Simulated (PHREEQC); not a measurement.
Part of a PHREEQC output (ion-association model, phreeqc.dat) (species under 1e-09 mol/kgw left out):

```
Initial solution 1.

-----------------------------Solution composition------------------------------

	Elements           Molality       Moles

	F                 9.546e-02   9.546e-02
	N(-3)             3.005e-02   3.005e-02
	P                 3.100e-05   3.100e-05
	Si                1.500e-02   1.500e-02

----------------------------Description of solution----------------------------

                                       pH  =   2.800      Charge balance
                                       pe  =   4.000
    Specific Conductance (µS/cm,  25°C)  = 2611
                        Density (g/cm³)  =   0.99859
                               Volume (L)  =   1.00421
                        Activity of water  =   0.999
                 Ionic strength (mol/kgw)  =   4.686e-02
                       Mass of water (kg)  =   1.000e+00
                 Total alkalinity (eq/kg)  =  -6.543e-02
                       Temperature (°C)  =  25.00
                  Electrical balance (eq)  =  -3.571e-12
 Percent error, 100*(Cat-|An|)/(Cat+|An|)  =  -0.00
                               Iterations  =  13
                                  Total H  = 1.111385e+02
                                  Total O  = 5.550652e+01

----------------------------Distribution of species----------------------------

                                               Log       Log       Log    mole V
   Species          Molality    Activity  Molality  Activity     Gamma  cm³/mol

   H+              1.851e-03   1.585e-03    -2.733    -2.800    -0.067      0.00
   H2O             5.551e+01   9.991e-01     1.744    -0.000     0.000     18.07
F             9.546e-02
   SiF6-2          1.495e-02   7.063e-03    -1.825    -2.151    -0.326     43.27
   HF              3.730e-03   3.771e-03    -2.428    -2.424     0.005     12.50
   F-              1.944e-03   1.586e-03    -2.711    -2.800    -0.088     -1.14
   HF2-            2.781e-05   2.294e-05    -4.556    -4.639    -0.084     22.24
N(-3)         3.005e-02
   NH4+            3.005e-02   2.422e-02    -1.522    -1.616    -0.094     18.11
   NH3             8.613e-09   8.706e-09    -8.065    -8.060     0.005     24.42
P             3.100e-05
   H2PO4-          2.600e-05   2.164e-05    -4.585    -4.665    -0.080     33.43
   H3PO4           4.997e-06   5.051e-06    -5.301    -5.297     0.005     47.41
   HPO4-2          1.794e-09   8.474e-10    -8.746    -9.072    -0.326      7.41
Si            1.500e-02
   SiF6-2          1.495e-02   7.063e-03    -1.825    -2.151    -0.326     43.27
   H4SiO4          4.577e-05   4.627e-05    -4.339    -4.335     0.005     52.08

------------------------------Saturation indices-------------------------------

  Phase               SI** log IAP   log K(298 K,   1 atm)

  Chalcedony       -0.78     -4.33   -3.55  SiO2
  H2(g)           -13.65    -16.75   -3.10  H2
  H2O(g)           -1.50     -0.00    1.50  H2O
  NH3(g)           -9.86     -8.06    1.80  NH3
  O2(g)           -55.99    -58.88   -2.89  O2
  Quartz           -0.35     -4.33   -3.98  SiO2
  SiO2(a)          -1.62     -4.33   -2.71  SiO2

**For a gas, SI = log10(fugacity). Fugacity = pressure * phi / 1 atm.
  For ideal gases, phi = 1.
```

What share of the F does its main species hold, and what mean charge does dissolved F carry?

SiF6-2 holds 94 % of the F; over all its species the charge per F is -0.33.

No solid was allowed to form. SiF6-2 is the database's only silicon fluoride. Rows of some solids may be left out of the saturation table. The pe isn't typed and stays at its default of 4, so the indices of metals, sulfur and redox gases mean little. The printed conductance leaves out ions that have no diffusion coefficient in the database.
